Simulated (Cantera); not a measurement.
**Reactions in the system H-N-Nb-O**

Standard-state values (1 bar) from the NASA 1993 polynomials, evaluated with Cantera. Values are per mole of reaction as written; species without (g) are pure solids or liquids, kept so even where they would boil at 1 bar. NbO: taken at fixed stoichiometry.

NO(g) + 4 NbO + 3 OH(g) → NH3(g) + 4 NbO2(g)

| T (K) | ΔH° (kJ) | ΔS° (J/K) | ΔG° (kJ) | log10 K |
|---|---|---|---|---|
| 850 | 591.4 | 275.4 | 357.3 | -21.96 |
| 950 | 586.2 | 269.7 | 330.0 | -18.15 |
| 1050 | 580.9 | 264.4 | 303.3 | -15.09 |
| 1150 | 575.4 | 259.4 | 277.2 | -12.59 |
| 1250 | 569.7 | 254.6 | 251.5 | -10.51 |
| 1350 | 563.7 | 250.0 | 226.2 | -8.75 |
| 1450 | 557.4 | 245.5 | 201.5 | -7.26 |
| 1550 | 550.9 | 241.1 | 177.1 | -5.97 |
| 1650 | 544.1 | 236.9 | 153.2 | -4.85 |
